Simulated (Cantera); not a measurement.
Charge: 1 mol CHF₃, 0.21 mol F₂, 0.085 mol H₂, held at 1152 °C and 0.0320 bar.

These are equilibrium values from Cantera (NASA tables, ideal gas, pure condensed phases), not measurements of a reactor. Candidate condensed phases: C, C₆H₆, C₇H₈, C₈H₁₈; 95 gas species. Gases not in the tables: C₂F₆ and larger saturated fluorocarbons. Equilibrium is a limit: real reactors are often held back by kinetics, nucleation or transport.

Base state: HF 0.675, CF₄ 0.325, CF₂ 4.18e-5, CF₃ 1.22e-5 (mole fractions); condensed: C(graphite).

Problem. What changes in the equilibrium state with this change: temperature from 1152 °C to 1877 °C?

Solution. 
```tsv
species	before	after
HF	0.675	0.622
CF₄	0.325	0.237
CF₂	4.18e-5	0.0960
F	5.17e-6	0.0394
CF	<1e-9	0.000363
CF₃	1.22e-5	0.00597
C(graphite), mol	0.437	0.362
```
